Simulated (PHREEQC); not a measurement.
PHREEQC input (ion-association model, wateq4f.dat):

```
SOLUTION 1
  temp 78
  units mol/kgw
  pH 7 charge
  C(4) 0.018
  Na 0.093
  Cl 0.075
END
```

Output (species under 1e-08 mol/kgw left out):

```
Initial solution 1.

-----------------------------Solution composition------------------------------

	Elements           Molality       Moles

	C(4)              1.800e-02   1.800e-02
	Cl                7.500e-02   7.500e-02
	Na                9.300e-02   9.300e-02

----------------------------Description of solution----------------------------

                                       pH  =   7.579      Charge balance
                                       pe  =   4.000
                        Activity of water  =   0.997
                 Ionic strength (mol/kgw)  =   9.203e-02
                       Mass of water (kg)  =   1.000e+00
                 Total alkalinity (eq/kg)  =   1.800e-02
                       Total CO2 (mol/kg)  =   1.800e-02
                       Temperature (°C)  =  78.00
                  Electrical balance (eq)  =   7.657e-13
 Percent error, 100*(Cat-|An|)/(Cat+|An|)  =   0.00
                               Iterations  =   7
                                  Total H  = 1.110291e+02
                                  Total O  = 5.555953e+01

----------------------------Distribution of species----------------------------

                                               Log       Log       Log    mole V
   Species          Molality    Activity  Molality  Activity     Gamma  cm³/mol

   OH-             1.133e-05   8.462e-06    -4.946    -5.073    -0.127     (0)
   H+              3.239e-08   2.634e-08    -7.490    -7.579    -0.090      0.00
   H2O             5.551e+01   9.969e-01     1.744    -0.001     0.000     18.52
C(4)          1.800e-02
   HCO3-           1.614e-02   1.250e-02    -1.792    -1.903    -0.111     (0)
   CO2             6.936e-04   7.084e-04    -3.159    -3.150     0.009     (0)
   NaCO3-          5.834e-04   4.518e-04    -3.234    -3.345    -0.111     (0)
   NaHCO3          4.850e-04   4.954e-04    -3.314    -3.305     0.009     (0)
   CO3-2           9.890e-05   3.557e-05    -4.005    -4.449    -0.444     (0)
Cl            7.500e-02
   Cl-             7.500e-02   5.617e-02    -1.125    -1.250    -0.126     (0)
Na            9.300e-02
   Na+             9.193e-02   7.048e-02    -1.037    -1.152    -0.115     (0)
   NaCO3-          5.834e-04   4.518e-04    -3.234    -3.345    -0.111     (0)
   NaHCO3          4.850e-04   4.954e-04    -3.314    -3.305     0.009     (0)

------------------------------Saturation indices-------------------------------

  Phase               SI** log IAP   log K(351 K,   1 atm)

  CO2(g)           -1.26     -3.15   -1.89  CO2
  H2(g)           -23.16    -26.50   -3.34  H2
  H2O(g)           -0.35     -0.00    0.35  H2O
  Halite           -4.09     -2.40    1.68  NaCl
  Nahcolite        -2.92     -3.06   -0.14  NaHCO3
  Natron           -7.20     -6.77    0.43  Na2CO3:10H2O
  O2(g)           -21.75    -24.85   -3.10  O2
  Thermonatrite    -6.57     -6.75   -0.18  Na2CO3:H2O
  Trona            -7.02     -9.81   -2.79  NaHCO3:Na2CO3:2H2O

**For a gas, SI = log10(fugacity). Fugacity = pressure * phi / 1 atm.
  For ideal gases, phi = 1.
```

This is a speciation only: nothing precipitates in the calculation. Away from 25 °C the constants follow the database's enthalpies or fits; those with neither stay at their 25 °C values. Rows of some solids may be left out of the saturation table. The pe isn't typed and stays at its default of 4, so the indices of metals, sulfur and redox gases mean little. Solids whose constants lack an enthalpy keep their 25 °C log K in the table.
